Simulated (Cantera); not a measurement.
Input: 1 mol SiC, 0.059 mol CO2, 140 mol N2, at 0.100 bar.

These are equilibrium values from Cantera (NASA tables, ideal gas, pure condensed phases), not measurements of a reactor. Candidate condensed phases: C, Si, SiC, SiO2, Si2N2O, Si3N4; 34 gas species. N2 is the only nitrogen source here; it is nearly inert below about 1500 K, so the nitride shown seldom forms there in practice. Mutual solubility and eutectic melting of coexisting phases are not modelled. The numbers say what is thermodynamically allowed, not how fast it happens.

x: gas mole fraction; n: condensed amount in mol.

```
T (°C)   x N2        x CO       x SiO        x Si     x SiN      x C2N2  n C(graphite)  n Si2N2O(s)  n Si3N4(s)  n SiC(s)
------  -----  ----------  ----------  ----------  --------  ----------  -------------  -----------  ----------  --------
902      1.00     2.84e-7    1.72e-12      <1e-12    <1e-12    3.38e-12           1.06        0.118       0.255         0
952     1.000     1.13e-6    1.97e-11      <1e-12    <1e-12    1.25e-11           1.06        0.118       0.255         0
1002    1.000     4.00e-6    1.85e-10      <1e-12    <1e-12    4.15e-11           1.06        0.117       0.255         0
1052    1.000     1.29e-5     1.46e-9      <1e-12    <1e-12    1.26e-10           1.06        0.116       0.256         0
1102    1.000     3.80e-5     9.94e-9    4.16e-12  3.02e-12    3.55e-10           1.05        0.113       0.258         0
1152    1.000    0.000104     5.88e-8    3.47e-11  1.97e-11    9.26e-10           1.04        0.104       0.264         0
1202    1.000  (withheld)  (withheld)  (withheld)  1.13e-10  (withheld)           1.02   (withheld)       0.279         0
1252    0.999    0.000695     1.51e-6     1.51e-9  5.54e-10     5.22e-9        0.00292       0.0205           0     0.959
1302    0.999    0.000837     5.73e-6     8.90e-9   2.67e-9     4.40e-9              0            0      0.0191     0.942
1352    0.999    0.000827  (withheld)  (withheld)   1.11e-8     4.10e-9              0            0      0.0182     0.943
1402    0.999    0.000805     3.75e-5     2.05e-7   4.27e-8     3.84e-9              0            0      0.0162     0.946
```

Question: Some entries are withheld; supply them.

Answer: 
- 1202, x CO: 0.000265
- 1202, x SiO: 3.08e-7
- 1202, x Si: 2.50e-10
- 1202, x C2N2: 2.26e-9
- 1202, n Si2N2O(s): 0.0811
- 1352, x SiO: 1.52e-5
- 1352, x Si: 4.49e-8
